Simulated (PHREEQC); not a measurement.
PHREEQC input (ion-association model, phreeqc.dat):

```
SOLUTION 1
  temp 90
  units mmol/kgw
  pH 7 charge
  S(6) 1.205
  Fe(2) 1.1
  Cl 0.88
  Zn 0.44
  F 0.395
  Na 0.605
END
```

Output:

```
Initial solution 1.

-----------------------------Solution composition------------------------------

	Elements           Molality       Moles

	Cl                8.800e-04   8.800e-04
	F                 3.950e-04   3.950e-04
	Fe(2)             1.100e-03   1.100e-03
	Na                6.050e-04   6.050e-04
	S(6)              1.205e-03   1.205e-03
	Zn                4.400e-04   4.400e-04

----------------------------Description of solution----------------------------

                                       pH  =   5.528      Charge balance
                                       pe  =   4.000
    Specific Conductance (µS/cm,  90°C)  = 1036
                        Density (g/cm³)  =   0.96556
                               Volume (L)  =   1.03594
                        Activity of water  =   1.000
                 Ionic strength (mol/kgw)  =   5.347e-03
                       Mass of water (kg)  =   1.000e+00
                 Total alkalinity (eq/kg)  =   5.100e-16
                       Temperature (°C)  =  90.00
                  Electrical balance (eq)  =   1.031e-14
 Percent error, 100*(Cat-|An|)/(Cat+|An|)  =   0.00
                               Iterations  =   6
                                  Total H  = 1.110125e+02
                                  Total O  = 5.551105e+01

----------------------------Distribution of species----------------------------

                                               Log       Log       Log    mole V
   Species          Molality    Activity  Molality  Activity     Gamma  cm³/mol

   H+              3.213e-06   2.964e-06    -5.493    -5.528    -0.035      0.00
   OH-             1.454e-07   1.328e-07    -6.837    -6.877    -0.039     -5.13
   H2O             5.551e+01   9.999e-01     1.744    -0.000     0.000     18.66
Cl            8.800e-04
   Cl-             8.729e-04   7.976e-04    -3.059    -3.098    -0.039     16.90
   ZnCl+           6.343e-06   5.799e-06    -5.198    -5.237    -0.039     18.99
   FeCl+           7.645e-07   6.989e-07    -6.117    -6.156    -0.039     (0)
   ZnCl2           5.995e-09   6.002e-09    -8.222    -8.222     0.001     36.17
   ZnOHCl          2.285e-09   2.288e-09    -8.641    -8.641     0.001     (0)
   ZnCl3-          8.093e-12   7.399e-12   -11.092   -11.131    -0.039     18.65
   ZnCl4-2         6.410e-15   4.515e-15   -14.193   -14.345    -0.152    146.60
F             3.950e-04
   F-              3.840e-04   3.507e-04    -3.416    -3.455    -0.039     -3.22
   HF              5.712e-06   5.719e-06    -5.243    -5.243     0.001     14.03
   ZnF+            2.721e-06   2.488e-06    -5.565    -5.604    -0.039     (0)
   FeF+            2.435e-06   2.226e-06    -5.613    -5.652    -0.039     (0)
   NaF             1.111e-07   1.112e-07    -6.954    -6.954     0.001      8.56
   HF2-            9.073e-09   8.295e-09    -8.042    -8.081    -0.039     22.02
Fe(2)         1.100e-03
   Fe+2            8.944e-04   6.348e-04    -3.048    -3.197    -0.149    -20.16
   FeSO4           1.984e-04   1.986e-04    -3.703    -3.702     0.001    -16.31
   FeOH+           3.986e-06   3.651e-06    -5.399    -5.438    -0.038     (0)
   FeF+            2.435e-06   2.226e-06    -5.613    -5.652    -0.039     (0)
   FeCl+           7.645e-07   6.989e-07    -6.117    -6.156    -0.039     (0)
   FeHSO4+         8.736e-09   7.987e-09    -8.059    -8.098    -0.039     (0)
   Fe(OH)2         1.086e-09   1.087e-09    -8.964    -8.964     0.001     (0)
   Fe(OH)3-        2.512e-14   2.302e-14   -13.600   -13.638    -0.038     (0)
H(0)          7.304e-23
   H2              3.652e-23   3.657e-23   -22.437   -22.437     0.001     28.57
Na            6.050e-04
   Na+             6.021e-04   5.511e-04    -3.220    -3.259    -0.038      0.27
   NaSO4-          2.802e-06   2.569e-06    -5.552    -5.590    -0.038      7.90
   NaF             1.111e-07   1.112e-07    -6.954    -6.954     0.001      8.56
   NaOH            7.310e-21   7.319e-21   -20.136   -20.136     0.001     (0)
O(0)          1.039e-30
   O2              5.196e-31   5.202e-31   -30.284   -30.284     0.001     33.54
S(6)          1.205e-03
   SO4-2           9.419e-04   6.631e-04    -3.026    -3.178    -0.152     14.30
   FeSO4           1.984e-04   1.986e-04    -3.703    -3.702     0.001    -16.31
   ZnSO4           6.012e-05   6.020e-05    -4.221    -4.220     0.001     16.32
   NaSO4-          2.802e-06   2.569e-06    -5.552    -5.590    -0.038      7.90
   HSO4-           1.145e-06   1.047e-06    -5.941    -5.980    -0.039     41.12
   Zn(SO4)2-2      3.079e-07   2.151e-07    -6.512    -6.667    -0.156     15.53
   FeHSO4+         8.736e-09   7.987e-09    -8.059    -8.098    -0.039     (0)
Zn            4.400e-04
   Zn+2            3.645e-04   2.568e-04    -3.438    -3.590    -0.152    -29.17
   ZnSO4           6.012e-05   6.020e-05    -4.221    -4.220     0.001     16.32
   ZnCl+           6.343e-06   5.799e-06    -5.198    -5.237    -0.039     18.99
   ZnOH+           5.950e-06   5.440e-06    -5.225    -5.264    -0.039     (0)
   ZnF+            2.721e-06   2.488e-06    -5.565    -5.604    -0.039     (0)
   Zn(SO4)2-2      3.079e-07   2.151e-07    -6.512    -6.667    -0.156     15.53
   ZnCl2           5.995e-09   6.002e-09    -8.222    -8.222     0.001     36.17
   ZnOHCl          2.285e-09   2.288e-09    -8.641    -8.641     0.001     (0)
   Zn(OH)2         3.674e-10   3.678e-10    -9.435    -9.434     0.001     (0)
   ZnCl3-          8.093e-12   7.399e-12   -11.092   -11.131    -0.039     18.65
   ZnCl4-2         6.410e-15   4.515e-15   -14.193   -14.345    -0.152    146.60
   Zn(OH)3-        4.291e-16   3.923e-16   -15.367   -15.406    -0.039     (0)
   Zn(OH)4-2       3.002e-23   2.098e-23   -22.523   -22.678    -0.156     (0)

------------------------------Saturation indices-------------------------------

  Phase               SI** log IAP   log K(363 K,   1 atm)

  H2(g)           -19.32    -22.44   -3.12  H2
  H2O(g)           -0.16     -0.00    0.16  H2O
  Halite           -7.97     -6.36    1.61  NaCl
  Melanterite      -4.68     -6.38   -1.69  FeSO4:7H2O
  O2(g)           -27.17    -30.28   -3.11  O2
  Zn(OH)2(e)       -4.03      7.47   11.50  Zn(OH)2

**For a gas, SI = log10(fugacity). Fugacity = pressure * phi / 1 atm.
  For ideal gases, phi = 1.
```

No solid was allowed to form. Complexes and solids missing from the database can't appear. Away from 25 °C the constants follow the database's enthalpies or fits; those with neither stay at their 25 °C values. Fluoro complexes past AlF4- and FeF3 are missing from the database. Rows of some solids may be left out of the saturation table. The pe isn't typed and stays at its default of 4, so the indices of metals, sulfur and redox gases mean little. Solids whose constants lack an enthalpy keep their 25 °C log K in the table.
